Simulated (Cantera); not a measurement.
Cantera run, input and output.

```python
import numpy as np
import cantera as ct

gas = ct.Solution("gri30.yaml")
gas.TPX = 550, 360000, {'CH4': 1, 'C2H6': 1.1, 'O2': 3.9, 'N2': 14.7}
flame = ct.FreeFlame(gas, width=0.016)
flame.set_refine_criteria(ratio=3, slope=0.08, curve=0.16)
flame.transport_model = "unity-Lewis-number"
flame.solve(loglevel=0, auto=True)
z, T = flame.grid, flame.T
thick = (T[-1] - T[0]) / np.gradient(T, z).max()
show = ['CH4', 'C2H6', 'O2', 'H2O2', 'O', 'CH2CO']
print(f"laminar burning velocity  {flame.velocity[0] * 100:.3f} cm/s")
print(f"burnt temperature         {T[-1]:.1f} K")
print(f"thermal thickness         {thick * 1e3:.4f} mm")
print(f"grid points               {len(z)}")
z0 = z[flame.heat_release_rate.argmax()]
print(f"{'z/mm':>9s}{'T/K':>9s}{'u/(m/s)':>9s}" + "".join(f"{s:>11s}" for s in show))
rows = []
for k in (-3, -2, -1.5, -1, -0.5, -0.25, 0, 0.25, 0.5, 1, 2, 4, 8):
    zz = z0 + k * thick
    rows.append([k * thick, np.interp(zz, z, T), np.interp(zz, z, flame.velocity),
                 *(np.interp(zz, z, flame.X[gas.species_index(s)]) for s in show)])
    print(f"{rows[-1][0] * 1e3:9.3f}{rows[-1][1]:9.1f}{rows[-1][2]:9.3f}" + "".join(f"{x:11.3e}" for x in rows[-1][3:]))
```

Output:

```
laminar burning velocity  31.949 cm/s
burnt temperature         2117.1 K
thermal thickness         0.2347 mm
grid points               141
     z/mm      T/K  u/(m/s)        CH4       C2H6         O2       H2O2          O      CH2CO
   -0.704    551.8    0.321  4.826e-02  5.306e-02  1.882e-01  7.226e-07  7.787e-17  1.938e-06
   -0.469    559.4    0.325  4.804e-02  5.270e-02  1.873e-01  3.855e-06  1.831e-15  1.040e-05
   -0.352    585.0    0.341  4.731e-02  5.152e-02  1.842e-01  1.409e-05  5.433e-14  3.872e-05
   -0.235    711.9    0.419  4.364e-02  4.553e-02  1.685e-01  6.142e-05  1.384e-11  1.816e-04
   -0.117   1176.8    0.718  2.955e-02  2.269e-02  1.086e-01  1.328e-04  5.723e-07  7.314e-04
   -0.059   1556.5    0.980  1.787e-02  6.448e-03  6.044e-02  1.272e-05  1.857e-05  1.090e-03
    0.000   1884.3    1.212  7.077e-03  3.241e-04  2.208e-02  1.452e-06  6.678e-05  5.674e-04
    0.059   2038.8    1.319  2.385e-03  1.235e-05  6.370e-03  3.727e-07  4.738e-05  1.259e-04
    0.117   2089.8    1.353  1.265e-03  2.320e-06  2.029e-03  1.093e-07  1.931e-05  4.509e-05
    0.235   2115.0    1.371  8.354e-04  4.451e-07  3.650e-04  1.652e-08  3.907e-06  1.659e-05
    0.469   2121.7    1.376  6.570e-04  1.134e-07  3.836e-05  1.984e-09  9.600e-07  6.782e-06
    0.939   2121.4    1.378  4.721e-04  4.315e-08  2.177e-06  6.762e-10  6.251e-07  3.586e-06
    1.878   2119.5    1.379  2.513e-04  1.150e-08  5.650e-07  5.807e-10  5.886e-07  1.548e-06
```

Model: GRI-Mech 3.0 (53 species, 325 reactions), integrated in Cantera. Unity Lewis numbers drop preferential diffusion, which matters most where H2 and H carry the flame. Burning velocities carry a grid error of a few per cent, more on coarse grids.
